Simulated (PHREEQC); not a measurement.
4.6 g of hydrous ferric oxide (600 m²/g; 0.2 weak and 0.005 strong sites per Fe, Dzombak-Morel constants, diffuse double layer) in 1 kg of water with 0.05 mol/kgw of an inert sodium salt and 0.36 mmol/kgw CdCl2 and 1.3 mmol/kgw ZnCl2, at 25 °C; the pH is set by adding NaOH or the inert anion's acid. O2 is buffered at 0.21 atm. The system is closed to CO2. Precipitation was switched off in this run.

Base run: PHREEQC, ion-association model, wateq4f.dat. Each further column changes one thing. The table gives Zn sorbed (%).

```
pH    base  no electrostatic term (-no_edl)  background salt from 0.05 to 0.005 mol/kgw  oxide from 4.6 to 23 g/kgw  0.025 mol/kgw H3BO3 added
---  -----  -------------------------------  ------------------------------------------  --------------------------  -------------------------
3      0.0                              0.0                                         0.0                         0.0                        0.0
4      0.5                              0.6                                         0.5                  (withheld)                        0.5
5.5   23.7                             33.4                                        23.1                        76.1                 (withheld)
6.5   82.5                       (withheld)                                  (withheld)                        98.8                       81.7
7.5   99.5                             99.9                                        99.5                       100.0                 (withheld)
8.5  100.0                            100.0                                       100.0                       100.0                      100.0
10   100.0                       (withheld)                                       100.0                       100.0                      100.0
11    99.9                             38.2                                       100.0                       100.0                       99.9
```

Fill in the missing entries.


- 4, oxide from 4.6 to 23 g/kgw: 2.3
- 5.5, 0.025 mol/kgw H3BO3 added: 23.5
- 6.5, no electrostatic term (-no_edl): 95.7
- 6.5, background salt from 0.05 to 0.005 mol/kgw: 81.8
- 7.5, 0.025 mol/kgw H3BO3 added: 99.4
- 10, no electrostatic term (-no_edl): 98.4

The oxide is taken as insoluble; below pH 4 it would dissolve. In at least one series the solution becomes supersaturated in solids that the run did not let form, among them Zn(OH)2-e, Zn5(OH)8Cl2, Cd(OH)2.
